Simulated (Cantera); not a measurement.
Cantera run:

```python
import numpy as np
import cantera as ct

gas_names = """
    NO2 N2O VO2 N2 N
""".split()
cond_names = """
    VO(s) VO(L) VN(s) V2O5(s) V2O5(L) V(cr) V(L)
""".split()


# ... load() reads the species with a 1 bar reference pressure and builds the phases ...
species = {s.name: s for s in load("nasa_gas.yaml", gas_names) + load("nasa_condensed.yaml", cond_names)}
# Each term lists the table entries of one substance; the one whose range holds T is used.
reactions = {
    'NO2(g) + 3 VO = VN + V2O5':
        [(-1, ['NO2']), (-3, ['VO(s)', 'VO(L)']), (1, ['VN(s)']), (1, ['V2O5(s)', 'V2O5(L)'])],
    '4 N2O(g) + 2 VN = 2 VO2(g) + 5 N2(g)':
        [(-4, ['N2O']), (-2, ['VN(s)']), (2, ['VO2']), (5, ['N2'])],
    '4 V + 5 NO2(g) = 5 N(g) + 2 V2O5':
        [(-4, ['V(cr)', 'V(L)']), (-5, ['NO2']), (5, ['N']), (2, ['V2O5(s)', 'V2O5(L)'])],
}


def pick(names, T):
    return next(species[n] for n in names if species[n].thermo.min_temp <= T <= species[n].thermo.max_temp)


results = []
for label, terms in reactions.items():
    print(label)
    print("     T/K   dH/kJ  dS/(J/K)   dG/kJ   log10 K")
    for T in [1298, 1498, 1698, 1898, 2098]:
        used = [(nu, pick(names, T)) for nu, names in terms]
        dH = sum(nu * s.thermo.h(T) for nu, s in used) / 1e6
        dS = sum(nu * s.thermo.s(T) for nu, s in used) / 1e3
        dG = dH - T * dS / 1e3
        logK = -dG * 1e6 / (ct.gas_constant * T * np.log(10))
        results.append((label, T, dH, dS, dG, logK, [s.name for _, s in used]))
        print(f"{T:8g} {dH:8.1f} {dS:8.1f} {dG:8.1f} {logK:8.2f}")
```

It prints:

```
NO2(g) + 3 VO = VN + V2O5
     T/K   dH/kJ  dS/(J/K)   dG/kJ   log10 K
    1298   -436.2   -112.7   -290.0    11.67
    1498   -437.6   -113.7   -267.3     9.32
    1698   -440.7   -115.6   -244.4     7.52
    1898   -445.3   -118.2   -221.1     6.08
    2098   -613.2   -199.6   -194.4     4.84
4 N2O(g) + 2 VN = 2 VO2(g) + 5 N2(g)
     T/K   dH/kJ  dS/(J/K)   dG/kJ   log10 K
    1298   -398.8    483.7  -1026.6    41.31
    1498   -411.5    474.5  -1122.4    39.14
    1698   -425.3    465.9  -1216.4    37.42
    1898   -439.9    457.8  -1308.8    36.02
    2098   -455.5    450.0  -1399.5    34.84
4 V + 5 NO2(g) = 5 N(g) + 2 V2O5
     T/K   dH/kJ  dS/(J/K)   dG/kJ   log10 K
    1298   -686.0    -13.3   -668.8    26.91
    1498   -671.5     -2.9   -667.2    23.27
    1698   -659.8      4.5   -667.4    20.53
    1898   -650.8      9.6   -668.9    18.41
    2098   -644.7     12.6   -671.1    16.71
```

Cantera with NASA thermochemical tables; ideal gases at 1 bar, condensed phases pure. VN, VO: taken at fixed stoichiometry. Condensed species are held in their standard states even where they would react or evaporate.
